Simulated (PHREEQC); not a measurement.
0.18 g of hydrous ferric oxide (600 m²/g; 0.2 weak and 0.005 strong sites per Fe, Dzombak-Morel constants, diffuse double layer) in 1 kg of water with 0.005 mol/kgw of an inert sodium salt and 6.2e-07 mol/kgw NaAsO2, at 25 °C; the pH is set by adding NaOH or the inert anion's acid. No oxygen is let in. The system is closed to CO2. Nothing may precipitate in this run.

Base run: PHREEQC, ion-association model, wateq4f.dat. Each further column changes one thing. The table gives As sorbed (%).

```json
[
 {"pH": "4", "base": "98.1", "background salt from 0.005 to 0.0005 mol/kgw": "98.6", "oxide from 0.18 to 0.9 g/kgw": "99.6"},
 {"pH": "4.5", "base": "98.4", "background salt from 0.005 to 0.0005 mol/kgw": "98.7", "oxide from 0.18 to 0.9 g/kgw": "99.7"},
 {"pH": "5", "base": "98.6", "background salt from 0.005 to 0.0005 mol/kgw": "98.7", "oxide from 0.18 to 0.9 g/kgw": "99.7"},
 {"pH": "6", "base": "98.7", "background salt from 0.005 to 0.0005 mol/kgw": "98.8", "oxide from 0.18 to 0.9 g/kgw": "99.7"},
 {"pH": "6.5", "base": "98.7", "background salt from 0.005 to 0.0005 mol/kgw": "98.8", "oxide from 0.18 to 0.9 g/kgw": "99.7"},
 {"pH": "7", "base": "98.8", "background salt from 0.005 to 0.0005 mol/kgw": "98.8", "oxide from 0.18 to 0.9 g/kgw": "99.7"},
 {"pH": "7.5", "base": "98.7", "background salt from 0.005 to 0.0005 mol/kgw": "98.7", "oxide from 0.18 to 0.9 g/kgw": "99.7"},
 {"pH": "8.5", "base": "98.5", "background salt from 0.005 to 0.0005 mol/kgw": "98.5", "oxide from 0.18 to 0.9 g/kgw": "99.7"},
 {"pH": "9", "base": "97.8", "background salt from 0.005 to 0.0005 mol/kgw": "97.9", "oxide from 0.18 to 0.9 g/kgw": "99.6"},
 {"pH": "9.5", "base": "95.9", "background salt from 0.005 to 0.0005 mol/kgw": "96.0", "oxide from 0.18 to 0.9 g/kgw": "(withheld)"},
 {"pH": "10", "base": "90.1", "background salt from 0.005 to 0.0005 mol/kgw": "90.6", "oxide from 0.18 to 0.9 g/kgw": "97.8"},
 {"pH": "11", "base": "48.1", "background salt from 0.005 to 0.0005 mol/kgw": "(withheld)", "oxide from 0.18 to 0.9 g/kgw": "(withheld)"},
 {"pH": "11.5", "base": "20.0", "background salt from 0.005 to 0.0005 mol/kgw": "(withheld)", "oxide from 0.18 to 0.9 g/kgw": "55.4"},
 {"pH": "12", "base": "4.9", "background salt from 0.005 to 0.0005 mol/kgw": "5.5", "oxide from 0.18 to 0.9 g/kgw": "(withheld)"}
]
```

Task: Some entries are withheld; supply them.

Result: 
- 9.5, oxide from 0.18 to 0.9 g/kgw: 99.1
- 11, background salt from 0.005 to 0.0005 mol/kgw: 50.5
- 11, oxide from 0.18 to 0.9 g/kgw: 82.2
- 11.5, background salt from 0.005 to 0.0005 mol/kgw: 22.0
- 12, oxide from 0.18 to 0.9 g/kgw: 20.3
